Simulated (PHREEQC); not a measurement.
Part of a PHREEQC output (ion-association model, phreeqc.dat) (species under 1e-09 mol/kgw left out):

```
Initial solution 1.

-----------------------------Solution composition------------------------------

	Elements           Molality       Moles

	B                 3.700e-03   3.700e-03
	Cl                4.600e-03   4.600e-03
	F                 6.228e-01   6.228e-01
	N(-3)             6.400e-02   6.400e-02
	Si                8.000e-02   8.000e-02

----------------------------Description of solution----------------------------

                                       pH  =   1.074      Charge balance
                                       pe  =   4.000
    Specific Conductance (µS/cm,  20°C)  = 29199
                        Density (g/cm³)  =   1.00751
                               Volume (L)  =   1.00810
                        Activity of water  =   0.993
                 Ionic strength (mol/kgw)  =   2.507e-01
                       Mass of water (kg)  =   1.000e+00
                 Total alkalinity (eq/kg)  =  -5.634e-01
                       Temperature (°C)  =  20.00
                  Electrical balance (eq)  =  -2.059e-11
 Percent error, 100*(Cat-|An|)/(Cat+|An|)  =  -0.00
                               Iterations  =  14
                                  Total H  = 1.115008e+02
                                  Total O  = 5.550623e+01

----------------------------Distribution of species----------------------------

                                               Log       Log       Log    mole V
   Species          Molality    Activity  Molality  Activity     Gamma  cm³/mol

   H+              1.067e-01   8.432e-02    -0.972    -1.074    -0.102      0.00
   H2O             5.551e+01   9.934e-01     1.744    -0.003     0.000     18.05
B             3.700e-03
   BF4-            3.691e-03   2.731e-03    -2.433    -2.564    -0.131     (0)
   BF3OH-          9.273e-06   6.863e-06    -5.033    -5.163    -0.131     (0)
   BF2(OH)2-       7.940e-08   5.876e-08    -7.100    -7.231    -0.131     (0)
   H3BO3           1.228e-08   1.301e-08    -7.911    -7.886     0.025     38.83
Cl            4.600e-03
   Cl-             4.600e-03   3.223e-03    -2.337    -2.492    -0.154     18.32
F             6.228e-01
   HF              1.248e-01   1.323e-01    -0.904    -0.879     0.025     12.26
   SiF6-2          8.000e-02   2.222e-02    -1.097    -1.653    -0.556     43.92
   BF4-            3.691e-03   2.731e-03    -2.433    -2.564    -0.131     (0)
   F-              1.656e-03   1.143e-03    -2.781    -2.942    -0.161     -0.96
   HF2-            7.518e-04   5.564e-04    -3.124    -3.255    -0.131     22.23
   BF3OH-          9.273e-06   6.863e-06    -5.033    -5.163    -0.131     (0)
   BF2(OH)2-       7.940e-08   5.876e-08    -7.100    -7.231    -0.131     (0)
N(-3)         6.400e-02
   NH4+            6.400e-02   4.233e-02    -1.194    -1.373    -0.180     18.11
Si            8.000e-02
   SiF6-2          8.000e-02   2.222e-02    -1.097    -1.653    -0.556     43.92

------------------------------Saturation indices-------------------------------

  Phase               SI** log IAP   log K(293 K,   1 atm)

  Chalcedony       -6.48    -10.10   -3.61  SiO2
  H2(g)           -10.19    -13.28   -3.09  H2
  H2O(g)           -1.64     -0.00    1.63  H2O
  NH3(g)          -11.60     -9.70    1.90  NH3
  O2(g)           -64.62    -67.47   -2.85  O2
  Quartz           -6.04    -10.10   -4.06  SiO2
  SiO2(a)          -7.34    -10.10   -2.75  SiO2

**For a gas, SI = log10(fugacity). Fugacity = pressure * phi / 1 atm.
  For ideal gases, phi = 1.
```

What share of the F does its main species hold, and what mean charge does dissolved F carry?

SiF6-2 holds 77 % of the F; over all its species the charge per F is -0.27.

Precipitation was switched off in this run. Species that the database lacks are ignored. SiF6-2 is the database's only silicon fluoride. Real BF4- forms and hydrolyses slowly; the run takes it at equilibrium. Rows of some solids may be left out of the saturation table. The pe isn't typed and stays at its default of 4, so the indices of metals, sulfur and redox gases mean little. The printed conductance leaves out ions that have no diffusion coefficient in the database.
